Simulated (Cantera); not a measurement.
**Stirred combustor or abatement burner**

A perfectly stirred reactor is fed with 7.75 % C2H4, 19.4 % O2, 72.9 % N2, at 1.01 bar; it is adiabatic with a 523 K inlet, and is followed from long to short residence time, starting on the burning branch (τ in s: 0.026, 0.013, 0.0064, 0.0032, 0.0016, 0.00079, 0.00039, 0.00019, 9.6e-05, 4.8e-05, 2.4e-05, 1.2e-05, 5.9e-06).

Computed with Cantera and GRI-Mech 3.0 (53 species, 325 reactions). GRI-Mech 3.0 was tuned for natural gas; its chemistry of ethylene as a main component is partial and can be far from experiment.

```json
[
 {"τ (s)": "0.026", "T (K)": "2451", "x C2H4": "2.10e-6", "x O2": "0.00280", "x CH3": "9.80e-7", "x C2H2": "6.45e-6", "x CH2O": "4.41e-7", "x CH2": "3.99e-7", "x H": "0.00388"},
 {"τ (s)": "0.013", "T (K)": "2431", "x C2H4": "3.77e-6", "x O2": "0.00351", "x CH3": "1.57e-6", "x C2H2": "9.98e-6", "x CH2O": "7.29e-7", "x CH2": "6.82e-7", "x H": "0.00457"},
 {"τ (s)": "0.0064", "T (K)": "2402", "x C2H4": "6.65e-6", "x O2": "0.00457", "x CH3": "2.43e-6", "x C2H2": "1.48e-5", "x CH2O": "1.16e-6", "x CH2": "1.12e-6", "x H": "0.00564"},
 {"τ (s)": "0.0032", "T (K)": "2363", "x C2H4": "1.15e-5", "x O2": "0.00594", "x CH3": "3.71e-6", "x C2H2": "2.14e-5", "x CH2O": "1.79e-6", "x CH2": "1.77e-6", "x H": "0.00711"},
 {"τ (s)": "0.0016", "T (K)": "2317", "x C2H4": "1.99e-5", "x O2": "0.00758", "x CH3": "5.82e-6", "x C2H2": "3.14e-5", "x CH2O": "2.76e-6", "x CH2": "2.74e-6", "x H": "0.00900"},
 {"τ (s)": "0.00079", "T (K)": "2265", "x C2H4": "3.56e-5", "x O2": "0.00941", "x CH3": "9.64e-6", "x C2H2": "4.83e-5", "x CH2O": "4.45e-6", "x CH2": "4.33e-6", "x H": "0.0112"},
 {"τ (s)": "0.00039", "T (K)": "2212", "x C2H4": "6.61e-5", "x O2": "0.0114", "x CH3": "1.68e-5", "x C2H2": "7.91e-5", "x CH2O": "7.54e-6", "x CH2": "7.03e-6", "x H": "0.0135"},
 {"τ (s)": "0.00019", "T (K)": "2161", "x C2H4": "0.000131", "x O2": "0.0138", "x CH3": "3.16e-5", "x C2H2": "0.000141", "x CH2O": "1.38e-5", "x CH2": "1.21e-5", "x H": "0.0153"},
 {"τ (s)": "9.6e-5", "T (K)": "2111", "x C2H4": "0.000266", "x O2": "0.0170", "x CH3": "6.11e-5", "x C2H2": "0.000263", "x CH2O": "2.63e-5", "x CH2": "2.15e-5", "x H": "0.0162"},
 {"τ (s)": "4.8e-5", "T (K)": "2045", "x C2H4": "0.000619", "x O2": "0.0230", "x CH3": "0.000132", "x C2H2": "0.000558", "x CH2O": "5.65e-5", "x CH2": "4.09e-5", "x H": "0.0156"},
 {"τ (s)": "2.4e-5", "T (K)": "1891", "x C2H4": "0.00229", "x O2": "0.0403", "x CH3": "0.000404", "x C2H2": "0.00172", "x CH2O": "0.000172", "x CH2": "8.60e-5", "x H": "0.0111"},
 {"τ (s)": "1.2e-5", "T (K)": "523", "x C2H4": "0.0775", "x O2": "0.194", "x CH3": "<1e-12", "x C2H2": "<1e-12", "x CH2O": "<1e-12", "x CH2": "<1e-12", "x H": "<1e-12"},
 {"τ (s)": "5.9e-6", "T (K)": "523", "x C2H4": "0.0775", "x O2": "0.194", "x CH3": "<1e-12", "x C2H2": "<1e-12", "x CH2O": "<1e-12", "x CH2": "<1e-12", "x H": "<1e-12"}
]
```
x: mole fraction; the columns are a selection and need not sum to one.
